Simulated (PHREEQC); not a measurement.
PHREEQC input (ion-association model, phreeqc.dat):

```
SOLUTION 1
  temp 25
  units mol/kgw
  pH 7 charge
  N(5) 0.00309
  Pb 0.0015
  Na 0.11209
  S(6) 0.056
  Br 0.0049
END
```

Output (species under 1e-12 mol/kgw left out):

```
Initial solution 1.

-----------------------------Solution composition------------------------------

	Elements           Molality       Moles

	Br                4.900e-03   4.900e-03
	N(5)              3.090e-03   3.090e-03
	Na                1.121e-01   1.121e-01
	Pb                1.500e-03   1.500e-03
	S(6)              5.600e-02   5.600e-02

----------------------------Description of solution----------------------------

                                       pH  =   2.797      Charge balance
                                       pe  =   4.000
    Specific Conductance (µS/cm,  25°C)  = 10180
                        Density (g/cm³)  =   1.00482
                               Volume (L)  =   1.00402
                        Activity of water  =   0.997
                 Ionic strength (mol/kgw)  =   1.522e-01
                       Mass of water (kg)  =   1.000e+00
                 Total alkalinity (eq/kg)  =  -4.900e-03
                       Temperature (°C)  =  25.00
                  Electrical balance (eq)  =   1.270e-14
 Percent error, 100*(Cat-|An|)/(Cat+|An|)  =   0.00
                               Iterations  =  10
                                  Total H  = 1.110173e+02
                                  Total O  = 5.573949e+01

----------------------------Distribution of species----------------------------

                                               Log       Log       Log    mole V
   Species          Molality    Activity  Molality  Activity     Gamma  cm³/mol

   H+              1.976e-03   1.597e-03    -2.704    -2.797    -0.092      0.00
   OH-             8.669e-12   6.318e-12   -11.062   -11.199    -0.137     -3.60
   H2O             5.551e+01   9.971e-01     1.744    -0.001     0.000     18.07
Br            4.900e-03
   Br-             4.868e-03   3.497e-03    -2.313    -2.456    -0.144     24.88
   PbBr+           3.154e-05   2.393e-05    -4.501    -4.621    -0.120     (0)
   PbBr2           3.780e-08   3.914e-08    -7.423    -7.407     0.015     (0)
N(5)          3.090e-03
   NO3-            3.085e-03   2.216e-03    -2.511    -2.654    -0.144     29.84
   PbNO3+          5.020e-06   3.809e-06    -5.299    -5.419    -0.120     (0)
Na            1.121e-01
   Na+             1.046e-01   7.969e-02    -0.980    -1.099    -0.118     -1.00
   NaSO4-          7.481e-03   5.707e-03    -2.126    -2.244    -0.118     17.01
Pb            1.500e-03
   PbSO4           9.017e-04   9.339e-04    -3.045    -3.030     0.015     (0)
   Pb+2            3.505e-04   1.162e-04    -3.455    -3.935    -0.479    -14.72
   Pb(SO4)2-2      2.112e-04   7.003e-05    -3.675    -4.155    -0.479     (0)
   PbBr+           3.154e-05   2.393e-05    -4.501    -4.621    -0.120     (0)
   PbNO3+          5.020e-06   3.809e-06    -5.299    -5.419    -0.120     (0)
   PbBr2           3.780e-08   3.914e-08    -7.423    -7.407     0.015     (0)
   PbOH+           1.864e-09   1.415e-09    -8.729    -8.849    -0.120     (0)
   Pb2OH+3         4.411e-11   3.681e-12   -10.355   -11.434    -1.079     (0)
S(6)          5.600e-02
   SO4-2           4.427e-02   1.429e-02    -1.354    -1.845    -0.491     15.87
   NaSO4-          7.481e-03   5.707e-03    -2.126    -2.244    -0.118     17.01
   HSO4-           2.924e-03   2.219e-03    -2.534    -2.654    -0.120     40.60
   PbSO4           9.017e-04   9.339e-04    -3.045    -3.030     0.015     (0)
   Pb(SO4)2-2      2.112e-04   7.003e-05    -3.675    -4.155    -0.479     (0)

------------------------------Saturation indices-------------------------------

  Phase               SI** log IAP   log K(298 K,   1 atm)

  Anglesite         2.01     -5.78   -7.79  PbSO4
  H2(g)           -13.64    -16.74   -3.10  H2
  H2O(g)           -1.50     -0.00    1.50  H2O
  O2(g)           -56.00    -58.90   -2.89  O2
  Pb(OH)2          -6.49      1.66    8.15  Pb(OH)2

**For a gas, SI = log10(fugacity). Fugacity = pressure * phi / 1 atm.
  For ideal gases, phi = 1.
```

No solid was allowed to form. Examples of supersaturated solids here: Anglesite. Others may be too. Rows of some solids may be left out of the saturation table. The pe isn't typed and stays at its default of 4, so the indices of metals, sulfur and redox gases mean little.
